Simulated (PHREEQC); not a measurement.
Part of a PHREEQC output (ion-association model, wateq4f.dat) (species under 1e-09 mol/kgw left out):

```
Initial solution 1.

-----------------------------Solution composition------------------------------

	Elements           Molality       Moles

	As(5)             7.100e-02   7.100e-02
	Cu(2)             1.700e-02   1.700e-02
	Na                9.300e-03   9.300e-03
	S(6)              1.700e-02   1.700e-02

----------------------------Description of solution----------------------------

                                       pH  =   2.094      Charge balance
                                       pe  =   4.000
                        Activity of water  =   0.998
                 Ionic strength (mol/kgw)  =   6.510e-02
                       Mass of water (kg)  =   1.000e+00
                 Total alkalinity (eq/kg)  =  -6.170e-02
                       Temperature (°C)  =  65.00
                  Electrical balance (eq)  =  -1.916e-11
 Percent error, 100*(Cat-|An|)/(Cat+|An|)  =  -0.00
                               Iterations  =  10
                                  Total H  = 1.112161e+02
                                  Total O  = 5.585822e+01

----------------------------Distribution of species----------------------------

                                               Log       Log       Log    mole V
   Species          Molality    Activity  Molality  Activity     Gamma  cm³/mol

   H+              9.670e-03   8.052e-03    -2.015    -2.094    -0.080      0.00
   H2O             5.551e+01   9.980e-01     1.744    -0.001     0.000     18.37
As(5)         7.100e-02
   H3AsO4          4.523e-02   4.592e-02    -1.345    -1.338     0.007     (0)
   H2AsO4-         2.577e-02   2.040e-02    -1.589    -1.690    -0.101     (0)
   HAsO4-2         5.202e-07   2.044e-07    -6.284    -6.690    -0.406     (0)
Cu(2)         1.700e-02
   Cu+2            1.330e-02   5.647e-03    -1.876    -2.248    -0.372     (0)
   CuSO4           3.695e-03   3.751e-03    -2.432    -2.426     0.007     (0)
   CuOH+           8.912e-09   6.999e-09    -8.050    -8.155    -0.105     (0)
   Cu2(OH)2+2      1.810e-09   7.111e-10    -8.742    -9.148    -0.406     (0)
Na            9.300e-03
   Na+             9.155e-03   7.272e-03    -2.038    -2.138    -0.100     (0)
   NaSO4-          1.451e-04   1.162e-04    -3.838    -3.935    -0.096     (0)
S(6)          1.700e-02
   HSO4-           6.798e-03   5.379e-03    -2.168    -2.269    -0.102     (0)
   SO4-2           6.362e-03   2.550e-03    -2.196    -2.593    -0.397     (0)
   CuSO4           3.695e-03   3.751e-03    -2.432    -2.426     0.007     (0)
   NaSO4-          1.451e-04   1.162e-04    -3.838    -3.935    -0.096     (0)

------------------------------Saturation indices-------------------------------

  Phase               SI** log IAP   log K(338 K,   1 atm)

  Antlerite        -9.26     -0.97    8.29  Cu3(OH)4SO4
  As2O5(cr)       -10.25     -2.67    7.57  As2O5
  Brochantite     -14.37      0.97   15.34  Cu4(OH)6SO4
  Chalcanthite     -2.33     -4.85   -2.52  CuSO4:5H2O
  Cu(OH)2          -5.38      1.94    7.32  Cu(OH)2
  Cu3(AsO4)2:6w    -3.36    -38.49  -35.12  Cu3(AsO4)2:6H2O
  CuOCuSO4        -11.35     -2.90    8.45  CuO:CuSO4
  CuSO4            -6.28     -4.84    1.44  CuSO4
  H2(g)           -12.19    -15.49   -3.30  H2
  H2O(g)           -0.60     -0.00    0.60  H2O
  Langite         -12.38      0.97   13.36  Cu4(OH)6SO4:H2O
  Mirabilite       -7.41     -6.88    0.53  Na2SO4:10H2O
  O2(g)           -46.94    -50.02   -3.08  O2
  Tenorite         -4.36      1.94    6.30  CuO
  Thenardite       -6.64     -6.87   -0.23  Na2SO4

**For a gas, SI = log10(fugacity). Fugacity = pressure * phi / 1 atm.
  For ideal gases, phi = 1.
```

Task: What share of the Na does its main species hold, and what mean charge does dissolved Na carry?

Result: Na+ holds 98 % of the Na; over all its species the charge per Na is 0.97.

No solid was allowed to form. Away from 25 °C the constants follow the database's enthalpies or fits; those with neither stay at their 25 °C values. The database has no arsenate complexes of Cu. Rows of some solids may be left out of the saturation table. The pe isn't typed and stays at its default of 4, so the indices of metals, sulfur and redox gases mean little. Solids whose constants lack an enthalpy keep their 25 °C log K in the table.
